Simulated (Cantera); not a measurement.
Charge: 1 mol CH3OH, 0.024 mol NH3, at 0.310 bar.

Cantera equilibrium calculation (NASA polynomials, part measured and part estimated; ideal gas, pure solids and liquids). Candidate condensed phases: C, C6H6, C7H8, C8H18, H2O; 136 gas species. The numbers say what is thermodynamically allowed, not how fast it happens.

log p: log10 of the partial pressure in bar; n: condensed amount in mol.

| T (K) | log p H2 | log p CO | log p H | log p N2 | log p CH4 | n C(graphite) |
|---|---|---|---|---|---|---|
| 1198 | -0.69 | -0.99 | -7.06 | -2.91 | (withheld) | 0.000689 |
| 1398 | -0.68 | -0.99 | -5.67 | -2.91 | (withheld) | 0 |
| 1598 | -0.68 | -0.99 | -4.62 | -2.92 | (withheld) | 0 |
| 1798 | -0.68 | -0.99 | -3.80 | -2.92 | (withheld) | 0 |
| 1998 | -0.69 | -0.99 | -3.14 | -2.92 | (withheld) | 0 |
| 2198 | -0.69 | -0.99 | -2.60 | -2.92 | (withheld) | 0 |
| 2398 | -0.70 | -1.00 | -2.15 | -2.92 | (withheld) | 0 |
| 2598 | -0.71 | -1.00 | -1.78 | -2.93 | (withheld) | 0 |
| 2798 | -0.75 | -1.02 | -1.46 | -2.94 | (withheld) | 0 |

**Question.** Complete the blanks.

**Answer.** 
- 1198, log p CH4: -3.17
- 1398, log p CH4: -3.88
- 1598, log p CH4: -4.50
- 1798, log p CH4: -5.15
- 1998, log p CH4: -5.76
- 2198, log p CH4: -6.28
- 2398, log p CH4: -6.72
- 2598, log p CH4: -7.12
- 2798, log p CH4: -7.50
